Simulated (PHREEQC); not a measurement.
Part of a PHREEQC output (ion-association model, wateq4f.dat) (species under 1e-09 mol/kgw left out):

```
Initial solution 1.

-----------------------------Solution composition------------------------------

	Elements           Molality       Moles

	B                 2.310e-01   2.310e-01
	Cu(2)             3.200e-02   3.200e-02
	F                 8.800e-01   8.800e-01
	N(5)              6.400e-02   6.400e-02

----------------------------Description of solution----------------------------

                                       pH  =   0.786      Charge balance
                                       pe  =   4.000
                        Activity of water  =   0.990
                 Ionic strength (mol/kgw)  =   3.097e-01
                       Mass of water (kg)  =   1.000e+00
                 Total alkalinity (eq/kg)  =  -8.800e-01
                       Temperature (°C)  =  70.00
                  Electrical balance (eq)  =   3.255e-11
 Percent error, 100*(Cat-|An|)/(Cat+|An|)  =   0.00
                               Iterations  =  12
                                  Total H  = 1.113193e+02
                                  Total O  = 5.575815e+01

----------------------------Distribution of species----------------------------

                                               Log       Log       Log    mole V
   Species          Molality    Activity  Molality  Activity     Gamma  cm³/mol

   H+              2.137e-01   1.637e-01    -0.670    -0.786    -0.116      0.00
   H2O             5.551e+01   9.903e-01     1.744    -0.004     0.000     18.43
B             2.310e-01
   BF4-            2.070e-01   1.272e-01    -0.684    -0.896    -0.212     (0)
   H3BO3           1.743e-02   1.872e-02    -1.759    -1.728     0.031     (0)
   BF3OH-          5.512e-03   3.386e-03    -2.259    -2.470    -0.212     (0)
   BF2(OH)2-       1.059e-03   6.508e-04    -2.975    -3.187    -0.212     (0)
   BF(OH)3-        1.072e-06   6.588e-07    -5.970    -6.181    -0.212     (0)
Cu(2)         3.200e-02
   Cu+2            3.198e-02   8.313e-03    -1.495    -2.080    -0.585     (0)
   CuF+            1.785e-05   1.271e-05    -4.748    -4.896    -0.148     (0)
F             8.800e-01
   BF4-            2.070e-01   1.272e-01    -0.684    -0.896    -0.212     (0)
   HF              3.222e-02   3.460e-02    -1.492    -1.461     0.031     (0)
   BF3OH-          5.512e-03   3.386e-03    -2.259    -2.470    -0.212     (0)
   BF2(OH)2-       1.059e-03   6.508e-04    -2.975    -3.187    -0.212     (0)
   H2F2            5.040e-04   5.413e-04    -3.298    -3.267     0.031     (0)
   F-              9.042e-05   5.870e-05    -4.044    -4.231    -0.188     (0)
   CuF+            1.785e-05   1.271e-05    -4.748    -4.896    -0.148     (0)
   HF2-            1.369e-05   8.886e-06    -4.864    -5.051    -0.188     (0)
   BF(OH)3-        1.072e-06   6.588e-07    -5.970    -6.181    -0.212     (0)
N(5)          6.400e-02
   NO3-            6.400e-02   4.048e-02    -1.194    -1.393    -0.199     (0)

------------------------------Saturation indices-------------------------------

  Phase               SI** log IAP   log K(343 K,   1 atm)

  Cu(OH)2          -7.69     -0.52    7.17  Cu(OH)2
  Cu2(OH)3NO3     -10.78     -3.21    7.57  Cu2(OH)3NO3
  CuF2             -8.64    -10.54   -1.90  CuF2
  CuF2:2H2O        -5.65    -10.55   -4.90  CuF2:2H2O
  H2(g)            -9.57    -12.89   -3.32  H2
  H2O(g)           -0.50     -0.00    0.50  H2O
  O2(g)           -50.90    -53.99   -3.09  O2
  Tenorite         -6.67     -0.51    6.16  CuO

**For a gas, SI = log10(fugacity). Fugacity = pressure * phi / 1 atm.
  For ideal gases, phi = 1.
```

What share of the F does its main species hold, and what mean charge does dissolved F carry?

BF4- holds 94 % of the F; over all its species the charge per F is -0.24.

This is a speciation only: nothing precipitates in the calculation. Complexes and solids missing from the database can't appear. At this temperature some constants are extrapolated from 25 °C, and those without enthalpy data are left unchanged. Real BF4- forms and hydrolyses slowly; the run takes it at equilibrium. Rows of some solids may be left out of the saturation table. The pe isn't typed and stays at its default of 4, so the indices of metals, sulfur and redox gases mean little. Solids whose constants lack an enthalpy keep their 25 °C log K in the table.
